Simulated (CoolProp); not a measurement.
A single-stage vapour-compression cycle with the fluid: evaporating at 266.15 K (dew point), condensing at 288.15 K (bubble point), superheat 5 K, subcooling 5 K, compressor efficiency 0.6, no pressure losses. The same conditions are run with several fluids, on thermodynamics alone (safety and materials aside).

Model: reference Helmholtz-energy equation of state of each fluid (R13: Platzer 1990; ethane: Bücker 2006; chlorine: Thol 2021; cis-2-butene: Lemmon 2005; n-perfluorobutane: Gao 2022; R1234ze(E): Thol 2016), in CoolProp. The equations of Platzer and Polt are older, rougher fits.

```json
[
 {"fluid": "R13", "cooling COP": "5.59", "pressure ratio": "1.73", "discharge temperature (K)": "(withheld)", "refrigerating effect (kJ/kg)": "81.3", "volumetric capacity (kJ/m³)": "8340"},
 {"fluid": "ethane", "cooling COP": "(withheld)", "pressure ratio": "1.68", "discharge temperature (K)": "310.2", "refrigerating effect (kJ/kg)": "280", "volumetric capacity (kJ/m³)": "10000"},
 {"fluid": "chlorine", "cooling COP": "6.70", "pressure ratio": "2.01", "discharge temperature (K)": "351.8", "refrigerating effect (kJ/kg)": "257", "volumetric capacity (kJ/m³)": "(withheld)"},
 {"fluid": "cis-2-butene", "cooling COP": "6.95", "pressure ratio": "2.32", "discharge temperature (K)": "312.8", "refrigerating effect (kJ/kg)": "395", "volumetric capacity (kJ/m³)": "(withheld)"},
 {"fluid": "n-perfluorobutane", "cooling COP": "(withheld)", "pressure ratio": "2.32", "discharge temperature (K)": "288.1", "refrigerating effect (kJ/kg)": "84.5", "volumetric capacity (kJ/m³)": "766"},
 {"fluid": "R1234ze(E)", "cooling COP": "6.85", "pressure ratio": "2.19", "discharge temperature (K)": "303.4", "refrigerating effect (kJ/kg)": "170", "volumetric capacity (kJ/m³)": "(withheld)"}
]
```

Task: What belongs in the gaps?

Result: 
- R13, discharge temperature (K): 305.3
- ethane, cooling COP: 5.67
- chlorine, volumetric capacity (kJ/m³): 2480
- cis-2-butene, volumetric capacity (kJ/m³): 668
- n-perfluorobutane, cooling COP: 6.68
- R1234ze(E), volumetric capacity (kJ/m³): 1510

The compression ends wet for: n-perfluorobutane.
